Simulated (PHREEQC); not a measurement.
Leach liquor: speciation

A solution holds 0.0016 mol H2SO4, 4.1e-05 mol ZnSO4, 0.0044 mol NiSO4 and 0.00022 mol HI per kg of water, at 17 °C. Closed to the air; pH follows from the charge balance.

Equilibrium calculation in PHREEQC: ion-association model, wateq4f.dat.

Precipitation was switched off in this run.

Question: Predict the pH, ionic strength.

Answer: pH 2.60; ionic strength 0.0176 mol/kgw.

Question: In which forms is S present?

Answer: SO4-2 73 %, NiSO4 16 %, HSO4- 10 % of the S.
